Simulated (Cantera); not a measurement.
Input (Python, Cantera) and output of one run.

```python
import numpy as np
import cantera as ct

gas_names = """
    N2 H2S NH3
""".split()
cond_names = """
    Ni3S2(I) Ni3S2(II) Ni3S2(L) Ni3S4(s)
""".split()


# ... load() reads the species with a 1 bar reference pressure and builds the phases ...
species = {s.name: s for s in load("nasa_gas.yaml", gas_names) + load("nasa_condensed.yaml", cond_names)}
# Each term lists the table entries of one substance; the one whose range holds T is used.
reactions = {
    '2 N2(g) + 6 H2S(g) + 3 Ni3S2 = 3 Ni3S4 + 4 NH3(g)':
        [(-2, ['N2']), (-6, ['H2S']), (-3, ['Ni3S2(I)', 'Ni3S2(II)', 'Ni3S2(L)']), (3, ['Ni3S4(s)']), (4, ['NH3'])],
}


def pick(names, T):
    return next(species[n] for n in names if species[n].thermo.min_temp <= T <= species[n].thermo.max_temp)


results = []
for label, terms in reactions.items():
    print(label)
    print("     T/K   dH/kJ  dS/(J/K)   dG/kJ   log10 K")
    for T in [373, 423, 473, 523, 573]:
        used = [(nu, pick(names, T)) for nu, names in terms]
        dH = sum(nu * s.thermo.h(T) for nu, s in used) / 1e6
        dS = sum(nu * s.thermo.s(T) for nu, s in used) / 1e3
        dG = dH - T * dS / 1e3
        logK = -dG * 1e6 / (ct.gas_constant * T * np.log(10))
        results.append((label, T, dH, dS, dG, logK, [s.name for _, s in used]))
        print(f"{T:8g} {dH:8.1f} {dS:8.1f} {dG:8.1f} {logK:8.2f}")
```

Output:

```
2 N2(g) + 6 H2S(g) + 3 Ni3S2 = 3 Ni3S4 + 4 NH3(g)
     T/K   dH/kJ  dS/(J/K)   dG/kJ   log10 K
     373   -313.2   -683.0    -58.4     8.18
     423   -311.2   -678.1    -24.3     3.01
     473   -308.6   -672.4      9.4    -1.04
     523   -305.4   -666.0     42.9    -4.28
     573   -301.5   -658.9     76.0    -6.93
```

Standard-state values (1 bar) from the NASA 1993 polynomials, evaluated with Cantera. Condensed species are held in their standard states even where they would react or evaporate.
